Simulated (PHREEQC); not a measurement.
Part of a PHREEQC output (ion-association model, phreeqc.dat) (species under 1e-09 mol/kgw left out):

```
Initial solution 1.

-----------------------------Solution composition------------------------------

	Elements           Molality       Moles

	F                 2.502e-01   2.502e-01
	N(5)              5.900e-02   5.900e-02
	Si                4.100e-02   4.100e-02

----------------------------Description of solution----------------------------

                                       pH  =   0.952      Charge balance
                                       pe  =   4.000
    Specific Conductance (µS/cm,  25°C)  = 42105
                        Density (g/cm³)  =   1.00309
                               Volume (L)  =   1.00666
                        Activity of water  =   0.996
                 Ionic strength (mol/kgw)  =   1.792e-01
                       Mass of water (kg)  =   1.000e+00
                 Total alkalinity (eq/kg)  =  -3.092e-01
                       Temperature (°C)  =  25.00
                  Electrical balance (eq)  =   5.533e-11
 Percent error, 100*(Cat-|An|)/(Cat+|An|)  =   0.00
                               Iterations  =  53
                                  Total H  = 1.111653e+02
                                  Total O  = 5.568703e+01

----------------------------Distribution of species----------------------------

                                               Log       Log       Log    mole V
   Species          Molality    Activity  Molality  Activity     Gamma  cm³/mol

   H+              1.392e-01   1.116e-01    -0.856    -0.952    -0.096      0.00
   H2O             5.551e+01   9.958e-01     1.744    -0.002     0.000     18.07
F             2.502e-01
   SiF6-2          4.005e-02   1.239e-02    -1.397    -1.907    -0.509     44.05
   HF              9.821e-03   1.024e-02    -2.008    -1.990     0.018     12.50
   F-              8.543e-05   6.115e-05    -4.068    -4.214    -0.145     -0.95
   HF2-            3.197e-06   2.401e-06    -5.495    -5.620    -0.124     22.43
N(5)          5.900e-02
   NO3-            5.900e-02   4.154e-02    -1.229    -1.382    -0.152     29.87
Si            4.100e-02
   SiF6-2          4.005e-02   1.239e-02    -1.397    -1.907    -0.509     44.05
   H4SiO4          9.522e-04   9.923e-04    -3.021    -3.003     0.018     52.08

------------------------------Saturation indices-------------------------------

  Phase               SI** log IAP   log K(298 K,   1 atm)

  Chalcedony        0.55     -3.00   -3.55  SiO2
  H2(g)            -9.95    -13.05   -3.10  H2
  H2O(g)           -1.50     -0.00    1.50  H2O
  O2(g)           -63.38    -66.27   -2.89  O2
  Quartz            0.98     -3.00   -3.98  SiO2
  SiO2(a)          -0.29     -3.00   -2.71  SiO2

**For a gas, SI = log10(fugacity). Fugacity = pressure * phi / 1 atm.
  For ideal gases, phi = 1.
```

Question: What share of the F does its main species hold, and what mean charge does dissolved F carry?

Answer: SiF6-2 holds 96 % of the F; over all its species the charge per F is -0.32.

No solid was allowed to form. Examples of supersaturated solids here: Quartz (slow to form), Chalcedony (slow to form). Others may be too. SiF6-2 is the database's only silicon fluoride. Rows of some solids may be left out of the saturation table. The pe isn't typed and stays at its default of 4, so the indices of metals, sulfur and redox gases mean little. The printed conductance leaves out ions that have no diffusion coefficient in the database.
